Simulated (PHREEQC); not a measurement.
Make-up at 55 °C: 0.019 mol/kgw Pb(NO3)2 and 0.0011 mol/kgw Na2SO4. Closed to the air; pH follows from the charge balance.

Equilibrium calculation in PHREEQC: ion-association model, phreeqc.dat.

Question: Give the saturation index SI = log(IAP/K) of Pb(OH)2 (Pb(OH)2), Anglesite (PbSO4), before anything precipitates. Which could form?

Answer: Pb(OH)2 +0.24; Anglesite +1.73. Supersaturated: Pb(OH)2, Anglesite. (pH 4.82.)

Constants without temperature data keep their 25 °C values here.
